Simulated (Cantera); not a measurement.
Cantera with NASA thermochemical tables; ideal gases at 1 bar, condensed phases pure. Values are per mole of reaction as written; species without (g) are pure solids or liquids, kept so even where they would boil at 1 bar. TiO: taken at fixed stoichiometry.

Question: Between 998 and 1598 K, where is each reaction favourable under standard conditions?
- Ti₃O₅ + 2 C = 3 TiO + 2 CO(g)
- 6 TiO₂ = O₂(g) + 2 Ti₃O₅

Answer: 
- Ti₃O₅ + 2 C = 3 TiO + 2 CO(g): ΔG° is 272 kJ at 998 K and 79 kJ at 1598 K; it stays positive (K < 1). ΔH° is 598 kJ and ΔS° 325 J/K at 1598 K.
- 6 TiO₂ = O₂(g) + 2 Ti₃O₅: ΔG° is 554 kJ at 998 K and 417 kJ at 1598 K; it stays positive (K < 1). ΔH° is 792 kJ and ΔS° 234 J/K at 1598 K.
